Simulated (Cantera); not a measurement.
Standard-state values (1 bar) from the NASA 1993 polynomials, evaluated with Cantera. Values are per mole of reaction as written; species without (g) are pure solids or liquids, kept so even where they would boil at 1 bar.

Ni₃S₂ + 2 H₂S(g) = 2 H₂(g) + Ni₃S₄, with ΔH° = -43.7 kJ and ΔS° = -97.3 J/K at 300 K.

Problem. How far is the shortcut ΔG° ≈ ΔH°(300 K) − T·ΔS°(300 K) from the full temperature-dependent value at 423, 448, 473, 498, 523, 548, 573, 598 K?

Solution. 
```csv
T (K),shortcut (kJ),full (kJ),difference (kJ),difference in log10 K
423,-2.5,-3.4,0.8,-0.10
448,-0.1,-1.3,1.2,-0.14
473,2.3,0.7,1.6,-0.18
498,4.8,2.7,2.1,-0.22
523,7.2,4.6,2.6,-0.26
548,9.6,6.4,3.2,-0.30
573,12.1,8.2,3.8,-0.35
598,14.5,10.0,4.5,-0.40
```
The shortcut ignores the heat-capacity change of the reaction.
